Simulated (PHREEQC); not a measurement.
Part of a PHREEQC output (ion-association model, wateq4f.dat) (species under 1e-09 mol/kgw left out):

```
Initial solution 1.

-----------------------------Solution composition------------------------------

	Elements           Molality       Moles

	B                 3.200e-03   3.200e-03
	Cl                2.000e-03   2.000e-03
	Cu(2)             3.800e-02   3.800e-02
	F                 1.280e-02   1.280e-02
	K                 2.000e-03   2.000e-03
	S(6)              3.800e-02   3.800e-02

----------------------------Description of solution----------------------------

                                       pH  =   2.759      Charge balance
                                       pe  =   4.000
                        Activity of water  =   0.999
                 Ionic strength (mol/kgw)  =   9.375e-02
                       Mass of water (kg)  =   1.000e+00
                 Total alkalinity (eq/kg)  =  -1.280e-02
                       Temperature (°C)  =  25.00
                  Electrical balance (eq)  =   4.933e-13
 Percent error, 100*(Cat-|An|)/(Cat+|An|)  =   0.00
                               Iterations  =   8
                                  Total H  = 1.110226e+02
                                  Total O  = 5.566168e+01

----------------------------Distribution of species----------------------------

                                               Log       Log       Log    mole V
   Species          Molality    Activity  Molality  Activity     Gamma  cm³/mol

   H+              2.105e-03   1.743e-03    -2.677    -2.759    -0.082      0.00
   H2O             5.551e+01   9.987e-01     1.744    -0.001     0.000     18.07
B             3.200e-03
   BF4-            1.845e-03   1.384e-03    -2.734    -2.859    -0.125     (0)
   H3BO3           9.960e-04   1.018e-03    -3.002    -2.992     0.009     (0)
   BF3OH-          2.411e-04   1.809e-04    -3.618    -3.743    -0.125     (0)
   BF2(OH)2-       1.170e-04   8.781e-05    -3.932    -4.056    -0.125     (0)
   BF(OH)3-        5.814e-07   4.362e-07    -6.236    -6.360    -0.125     (0)
Cl            2.000e-03
   Cl-             1.951e-03   1.501e-03    -2.710    -2.824    -0.114     (0)
   CuCl+           4.845e-05   3.749e-05    -4.315    -4.426    -0.111     (0)
   CuCl2           2.957e-08   3.021e-08    -7.529    -7.520     0.009     (0)
Cu(2)         3.800e-02
   Cu+2            2.276e-02   9.282e-03    -1.643    -2.032    -0.390     (0)
   CuSO4           1.496e-02   1.529e-02    -1.825    -1.816     0.009     (0)
   CuF+            2.317e-04   1.818e-04    -3.635    -3.740    -0.105     (0)
   CuCl+           4.845e-05   3.749e-05    -4.315    -4.426    -0.111     (0)
   CuOH+           6.873e-08   5.319e-08    -7.163    -7.274    -0.111     (0)
   CuCl2           2.957e-08   3.021e-08    -7.529    -7.520     0.009     (0)
   Cu2(OH)2+2      3.262e-09   1.238e-09    -8.486    -8.907    -0.421     (0)
F             1.280e-02
   HF              2.754e-03   2.814e-03    -2.560    -2.551     0.009     (0)
   BF4-            1.845e-03   1.384e-03    -2.734    -2.859    -0.125     (0)
   F-              1.405e-03   1.077e-03    -2.852    -2.968    -0.116     (0)
   BF3OH-          2.411e-04   1.809e-04    -3.618    -3.743    -0.125     (0)
   CuF+            2.317e-04   1.818e-04    -3.635    -3.740    -0.105     (0)
   BF2(OH)2-       1.170e-04   8.781e-05    -3.932    -4.056    -0.125     (0)
   H2F2            2.020e-05   2.064e-05    -4.695    -4.685     0.009     (0)
   HF2-            1.517e-05   1.162e-05    -4.819    -4.935    -0.116     (0)
   BF(OH)3-        5.814e-07   4.362e-07    -6.236    -6.360    -0.125     (0)
K             2.000e-03
   K+              1.896e-03   1.458e-03    -2.722    -2.836    -0.114     (0)
   KSO4-           1.043e-04   8.262e-05    -3.982    -4.083    -0.101     (0)
S(6)          3.800e-02
   SO4-2           2.119e-02   8.066e-03    -1.674    -2.093    -0.419     (0)
   CuSO4           1.496e-02   1.529e-02    -1.825    -1.816     0.009     (0)
   HSO4-           1.751e-03   1.367e-03    -2.757    -2.864    -0.108     (0)
   KSO4-           1.043e-04   8.262e-05    -3.982    -4.083    -0.101     (0)

------------------------------Saturation indices-------------------------------

  Phase               SI** log IAP   log K(298 K,   1 atm)

  Antlerite        -5.45      2.84    8.29  Cu3(OH)4SO4
  Atacamite        -5.95      1.39    7.34  Cu2(OH)3Cl
  Brochantite      -9.01      6.33   15.34  Cu4(OH)6SO4
  Chalcanthite     -1.49     -4.13   -2.64  CuSO4:5H2O
  Cu(OH)2          -5.16      3.48    8.64  Cu(OH)2
  CuF2             -7.35     -7.97   -0.62  CuF2
  CuF2:2H2O        -3.42     -7.97   -4.55  CuF2:2H2O
  CuOCuSO4        -12.17     -0.64   11.53  CuO:CuSO4
  CuSO4            -7.14     -4.13    3.01  CuSO4
  H2(g)           -13.52    -16.67   -3.15  H2
  H2O(g)           -1.51     -0.00    1.51  H2O
  Langite         -10.46      6.33   16.79  Cu4(OH)6SO4:H2O
  Melanothallite  -11.41     -7.68    3.73  CuCl2
  O2(g)           -56.15    -59.05   -2.89  O2
  Tenorite         -4.14      3.48    7.62  CuO

**For a gas, SI = log10(fugacity). Fugacity = pressure * phi / 1 atm.
  For ideal gases, phi = 1.
```

**Question.** What share of the S does its main species hold, and what mean charge does dissolved S carry?

**Answer.** SO4-2 holds 56 % of the S; over all its species the charge per S is -1.16.

Precipitation was switched off in this run. Complexes and solids missing from the database can't appear. Real BF4- forms and hydrolyses slowly; the run takes it at equilibrium. Rows of some solids may be left out of the saturation table. The pe isn't typed and stays at its default of 4, so the indices of metals, sulfur and redox gases mean little.
